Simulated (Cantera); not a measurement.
A freely propagating, adiabatic, planar premixed flame of C₂H₆ : O₂ : N₂ = 1 : 4.93 : 18.5 (molar parts), unburnt at 575 K and 9.77 atm; mixture-averaged transport, grid criteria slope 0.08 and curve 0.16, no radiation.

Computed with Cantera and GRI-Mech 3.0 (53 species, 325 reactions). Burning velocities carry a grid error of a few per cent, more on coarse grids.

Task: What does this change do: 0.24 parts H2 added?

Result: 
```csv
quantity,before,after
laminar burning velocity,42.9 cm/s,48.3 cm/s
thermal thickness,0.0646 mm,0.0599 mm
peak x(CH₂CO),0.00119,0.00116
peak x(CH₃),0.000493,0.000578
peak x(CH₂O),0.00117,0.00126
```

Task: What does this change do: 0.19 parts H2 added?

Result: 
```tsv
quantity	before	after
laminar burning velocity	42.9 cm/s	47.2 cm/s
thermal thickness	0.0646 mm	0.0608 mm
peak x(CH₂CO)	0.00119	0.00116
peak x(CH₃)	0.000493	0.000560
peak x(CH₂O)	0.00117	0.00124
```
